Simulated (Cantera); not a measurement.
Input: 1 mol C2H6, 0.19 mol O2, 16 mol N2, at 1725 K.

These are equilibrium values from Cantera (NASA tables, ideal gas, pure condensed phases), not measurements of a reactor. Candidate condensed phases: C, C6H6, C7H8, C8H18, H2O; 136 gas species. The numbers say what is thermodynamically allowed, not how fast it happens.

**Question.** At 10.0 bar, list the 7 most abundant gas species with their mole fractions, and the condensed phases.

**Answer.** N2 0.825, H2 0.154, CO 0.0196, HCN 0.00149, CH4 0.000235, HNC 4.75e-5, H 2.30e-5. Condensed: C(graphite).
